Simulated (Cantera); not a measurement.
Cantera run:

```python
import numpy as np
import cantera as ct

gas_names = """
    H2O H NO O
""".split()
cond_names = """
    VO(s) VO(L) V2O5(s) V2O5(L) VN(s)
""".split()


# ... load() reads the species with a 1 bar reference pressure and builds the phases ...
species = {s.name: s for s in load("nasa_gas.yaml", gas_names) + load("nasa_condensed.yaml", cond_names)}
# Each term lists the table entries of one substance; the one whose range holds T is used.
reactions = {
    '2 VO + 3 H2O(g) = 6 H(g) + V2O5':
        [(-2, ['VO(s)', 'VO(L)']), (-3, ['H2O']), (6, ['H']), (1, ['V2O5(s)', 'V2O5(L)'])],
    '2 NO(g) + V2O5 = 2 VN + 7 O(g)':
        [(-2, ['NO']), (-1, ['V2O5(s)', 'V2O5(L)']), (2, ['VN(s)']), (7, ['O'])],
}


def pick(names, T):
    return next(species[n] for n in names if species[n].thermo.min_temp <= T <= species[n].thermo.max_temp)


results = []
for label, terms in reactions.items():
    print(label)
    print("     T/K   dH/kJ  dS/(J/K)   dG/kJ   log10 K")
    for T in [300, 1773, 1823, 1873, 1923, 1973, 2023]:
        used = [(nu, pick(names, T)) for nu, names in terms]
        dH = sum(nu * s.thermo.h(T) for nu, s in used) / 1e6
        dS = sum(nu * s.thermo.s(T) for nu, s in used) / 1e3
        dG = dH - T * dS / 1e3
        logK = -dG * 1e6 / (ct.gas_constant * T * np.log(10))
        results.append((label, T, dH, dS, dG, logK, [s.name for _, s in used]))
        print(f"{T:8g} {dH:8.1f} {dS:8.1f} {dG:8.1f} {logK:8.2f}")
```

Output:

```
2 VO + 3 H2O(g) = 6 H(g) + V2O5
     T/K   dH/kJ  dS/(J/K)   dG/kJ   log10 K
     300   1346.5    174.7   1294.1  -225.32
    1773   1496.7    358.0    862.0   -25.40
    1823   1497.7    358.5    844.1   -24.19
    1873   1498.5    359.0    826.2   -23.04
    1923   1499.2    359.3    808.2   -21.95
    1973   1499.8    359.6    790.2   -20.92
    2023   1500.2    359.9    772.2   -19.94
2 NO(g) + V2O5 = 2 VN + 7 O(g)
     T/K   dH/kJ  dS/(J/K)   dG/kJ   log10 K
     300   2678.1    650.1   2483.0  -432.32
    1773   2623.1    602.1   1555.7   -45.83
    1823   2623.4    602.2   1525.5   -43.71
    1873   2623.8    602.4   1495.4   -41.70
    1923   2624.1    602.6   1465.3   -39.80
    1973   2624.6    602.8   1435.2   -37.99
    2023   2625.0    603.1   1405.0   -36.28
```

Standard-state values (1 bar) from the NASA 1993 polynomials, evaluated with Cantera. VN, VO: taken at fixed stoichiometry. Condensed species are held in their standard states even where they would react or evaporate.
